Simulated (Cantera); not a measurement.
Charge: 1 mol SiCl4, 0.88 mol H2O, 4.4 mol H2.

These are equilibrium values from Cantera (NASA tables, ideal gas, pure condensed phases), not measurements of a reactor. Candidate condensed phases: H2O, Si, SiO2; 30 gas species. The tables' values for SiCl3 are old estimates. The tables hold silica as quartz up to 1696 K and as liquid above; real silica turns to tridymite and cristobalite and melts near 1996 K. Gases not in the tables: Si(OH)4. The numbers say what is thermodynamically allowed, not how fast it happens.

Question: What condenses at these points (T in K, P in Pa): (1348, 5100); (1448, 13); (1448, 260); (1548, 98); (1448, 1900)?

Answer: 
```
T (K)  P in Pa  condensed phases  Si condensed (%)
-----  -------  ----------------  ----------------
1348      5100              SiO2              44.0
1448        13          gas only               0.0
1448       260              SiO2              37.2
1548        98          gas only               0.0
1448      1900              SiO2              43.0
```
